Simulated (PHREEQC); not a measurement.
A solution holds 0.031 mol H2SO4, 0.00012 mol ZnI2 and 0.00078 mol MgSO4 per kg of water, at 27 °C. Closed to the air; pH follows from the charge balance.

All values are PHREEQC results (ion-association model, wateq4f.dat), not measurements.

Precipitation was switched off in this run.

Estimate the pH, ionic strength.

pH 1.46; ionic strength 0.0535 mol/kgw.

In which forms is Zn present?

Zn+2 63 %, ZnSO4 34 %, Zn(SO4)2-2 2.9 % of the Zn.

Species that the database lacks are ignored.
